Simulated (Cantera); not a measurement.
Cantera with NASA thermochemical tables; ideal gases at 1 bar, condensed phases pure. Values are per mole of reaction as written; species without (g) are pure solids or liquids, kept so even where they would boil at 1 bar.

AlN + NO(g) → N₂O(g) + Al, with ΔH° = 308.3 kJ and ΔS° = 17.4 J/K at 300 K.

How far is the shortcut ΔG° ≈ ΔH°(300 K) − T·ΔS°(300 K) from the full temperature-dependent value at 1575, 1600, 1625, 1650, 1675, 1700 K?


```
T (K)  shortcut (kJ)  full (kJ)  difference (kJ)  difference in log10 K  condensed phases
-----  -------------  ---------  ---------------  ---------------------  ----------------
1575           280.9      270.0             10.9                  -0.36     AlN(s), Al(l)
1600           280.4      269.1             11.3                  -0.37     AlN(s), Al(l)
1625           280.0      268.3             11.7                  -0.38     AlN(s), Al(l)
1650           279.6      267.4             12.2                  -0.38     AlN(s), Al(l)
1675           279.1      266.5             12.6                  -0.39     AlN(s), Al(l)
1700           278.7      265.7             13.0                  -0.40     AlN(s), Al(l)
```
The shortcut ignores heat capacities and the phase changes listed.
